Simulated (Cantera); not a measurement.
**Ignition delay**

Mixture: 2.79 % C₂H₄, 20.4 % O₂, 76.8 % N₂, equivalence ratio 0.41, at 2.70 bar, adiabatic and at constant volume. Ignition delay is the time to a rise of 400 K.

Model: GRI-Mech 3.0 (53 species, 325 reactions), integrated in Cantera. GRI-Mech 3.0 was tuned for natural gas; its chemistry of ethylene as a main component is partial and can be far from experiment.

```tsv
T0 (K)	delay (ms)
1050	33.5
1100	6.98
1150	1.70
1200	0.445
1250	0.144
1300	0.0713
1350	0.0445
1400	0.0311
1450	0.0232
```

- apparent activation energy between 1350 and 1450 K: 110 kJ/mol
